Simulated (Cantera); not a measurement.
An adiabatic, constant-pressure homogeneous reactor starts with CH4 : C2H6 : O2 : N2 : CO2 = 1 : 0.071 : 3.75 : 12 : 1.7 (molar parts), equivalence ratio 0.60, at 1223 K and 0.560 bar. Integrator tolerance rtol = 1e-08.

Cantera simulation using GRI-Mech 3.0 (53 species, 325 reactions); the numbers are that mechanism's predictions, not measurements.

Q: What does this change do: CH4 1 to 2.8 parts?

A: 
| quantity | before | after |
|---|---|---|
| time of steepest temperature rise | 8.14 ms | 33.2 ms |
| temperature at 6.00 s | 2294 K | 2466 K |
| equilibrium temperature | 2294 K | 2466 K |
| x(CH4) at 6.00 s | <1e-12 (gas-phase equilibrium <1e-12) | <1e-12 (gas-phase equilibrium <1e-12) |
| x(C2H6) at 6.00 s | <1e-12 (gas-phase equilibrium <1e-12) | <1e-12 (gas-phase equilibrium <1e-12) |
| x(O2) at 6.00 s | 0.0780 (gas-phase equilibrium 0.0780) | 0.000553 (gas-phase equilibrium 0.000553) |
| x(HCO) at 6.00 s | 3.60e-10 (gas-phase equilibrium 3.60e-10) | 7.54e-8 (gas-phase equilibrium 7.54e-8) |
| x(CH2CO) at 6.00 s | <1e-12 (gas-phase equilibrium <1e-12) | <1e-12 (gas-phase equilibrium <1e-12) |
| x(H2O2) at 6.00 s | 1.03e-7 (gas-phase equilibrium 1.03e-7) | 2.25e-8 (gas-phase equilibrium 2.25e-8) |

Q: What does this change do: N2 12 to 23 parts?

A: 
```json
[
 {"quantity": "time of steepest temperature rise", "before": "8.14 ms", "after": "13.2 ms"},
 {"quantity": "temperature at 6.00 s", "before": "2294 K", "after": "1999 K"},
 {"quantity": "equilibrium temperature", "before": "2294 K", "after": "1997 K"},
 {"quantity": "x(CH4) at 6.00 s", "before": "<1e-12 (gas-phase equilibrium <1e-12)", "after": "<1e-12 (gas-phase equilibrium <1e-12)"},
 {"quantity": "x(C2H6) at 6.00 s", "before": "<1e-12 (gas-phase equilibrium <1e-12)", "after": "<1e-12 (gas-phase equilibrium <1e-12)"},
 {"quantity": "x(O2) at 6.00 s", "before": "0.0780 (gas-phase equilibrium 0.0780)", "after": "0.0493 (gas-phase equilibrium 0.0489)"},
 {"quantity": "x(HCO) at 6.00 s", "before": "3.60e-10 (gas-phase equilibrium 3.60e-10)", "after": "3.72e-12 (gas-phase equilibrium 3.64e-12)"},
 {"quantity": "x(CH2CO) at 6.00 s", "before": "<1e-12 (gas-phase equilibrium <1e-12)", "after": "<1e-12 (gas-phase equilibrium <1e-12)"},
 {"quantity": "x(H2O2) at 6.00 s", "before": "1.03e-7 (gas-phase equilibrium 1.03e-7)", "after": "2.28e-8 (gas-phase equilibrium 2.25e-8)"}
]
```

Q: What does this change do: CO2 1.7 to 3.6 parts?

A: 
```csv
quantity,before,after
time of steepest temperature rise,8.14 ms,9.36 ms
temperature at 6.00 s,2294 K,2185 K
equilibrium temperature,2294 K,2185 K
x(CH4) at 6.00 s,<1e-12 (gas-phase equilibrium <1e-12),<1e-12 (gas-phase equilibrium <1e-12)
x(C2H6) at 6.00 s,<1e-12 (gas-phase equilibrium <1e-12),<1e-12 (gas-phase equilibrium <1e-12)
x(O2) at 6.00 s,0.0780 (gas-phase equilibrium 0.0780),0.0718 (gas-phase equilibrium 0.0718)
x(HCO) at 6.00 s,3.60e-10 (gas-phase equilibrium 3.60e-10),1.35e-10 (gas-phase equilibrium 1.35e-10)
x(CH2CO) at 6.00 s,<1e-12 (gas-phase equilibrium <1e-12),<1e-12 (gas-phase equilibrium <1e-12)
x(H2O2) at 6.00 s,1.03e-7 (gas-phase equilibrium 1.03e-7),6.86e-8 (gas-phase equilibrium 6.86e-8)
```
